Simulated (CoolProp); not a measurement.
Properties of CF3OCH3 (HFE-143m) at several states.

The numbers come from the reference Helmholtz-energy equation of state, Akasaka 2012 in CoolProp.

```
T (°C)  p (MPa)          phase       Z  cv (kJ/(kg K))  Joule-Thomson coefficient (K/MPa)  isothermal compressibility (1/MPa)  expansivity (1/kK)  fugacity coefficient
------  -------  -------------  ------  --------------  ---------------------------------  ----------------------------------  ------------------  --------------------
7.15        7.2         liquid  0.2629          0.9625                            -0.2194                            0.003035               2.300               0.05305
124.05      7.2  supercritical       ?           1.121                              2.281                                   ?               11.10                0.4675
60.65     0.149            gas  0.9760               ?                              16.42                               6.879               3.266                0.9765
98.05      5.89         liquid  0.2295           1.087                              1.068                             0.02954               7.137                0.4040
```

### Question
Complete the blanks.

### Answer

- 124.05, Z: 0.3118
- 124.05, isothermal compressibility (1/MPa): 0.06884
- 60.65, cv (kJ/(kg K)): 0.9037
